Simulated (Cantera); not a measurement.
Predominance diagram of V at 1075 K against the partial pressures of O2 and N2 (log10, bar). Cantera with NASA thermochemical tables; ideal gases at 1 bar, condensed phases pure. Candidates: V(s), VN(s), VO(s), V2O3(s), V2O4(s), V2O5(l). Only these pure phases compete in this equilibrium. VN, VO: taken at fixed stoichiometry. Not in the tables: V3O5 to V6O13, V2N.

Which phase is stable at these pairs, and which metal-bearing vapour leads over it? (-17.4, -1.3); (-29, -12.9); (-13.5, -2.6); (-3.9, -10.3); (-17.4, -11.6); (-5.8, -2.6); (-19.3, -16.7)


```
log p(O2)  log p(N2)    phase  chief vapour  log p (bar)
---------  ---------  -------  ------------  -----------
-17.4           -1.3  V2O3(s)           VO2        -14.6
-29            -12.9    VO(s)            VO        -17.7
-13.5           -2.6  V2O3(s)           VO2        -13.6
-3.9           -10.3  V2O4(s)           VO2        -13.3
-17.4          -11.6  V2O3(s)           VO2        -14.6
-5.8            -2.6  V2O4(s)           VO2        -13.3
-19.3          -16.7  V2O3(s)           VO2        -15.1
```
